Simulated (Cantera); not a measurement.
Standard-state values (1 bar) from the NASA 1993 polynomials, evaluated with Cantera. Values are per mole of reaction as written; species without (g) are pure solids or liquids, kept so even where they would boil at 1 bar. VN, VO: taken at fixed stoichiometry.

5 VO + NO(g) → 2 V2O3 + VN, with ΔH° = -587.1 kJ and ΔS° = -172.5 J/K at 300 K.

Question: How far is the shortcut ΔG° ≈ ΔH°(300 K) − T·ΔS°(300 K) from the full temperature-dependent value at 973, 1073, 1173, 1273, 1373, 1473, 1573, 1673, 1773, 1873, 1973 K?

Answer: 
```csv
T (K),shortcut (kJ),full (kJ),difference (kJ),difference in log10 K
973,-419.2,-419.3,0.0,0.00
1073,-402.0,-402.0,0.0,0.00
1173,-384.7,-384.6,-0.1,0.01
1273,-367.5,-367.2,-0.3,0.01
1373,-350.2,-349.6,-0.6,0.02
1473,-333.0,-332.0,-1.0,0.03
1573,-315.7,-314.3,-1.4,0.05
1673,-298.5,-296.6,-1.9,0.06
1773,-281.2,-278.7,-2.5,0.07
1873,-264.0,-260.8,-3.2,0.09
1973,-246.7,-242.8,-3.9,0.10
```
The shortcut ignores the heat-capacity change of the reaction.
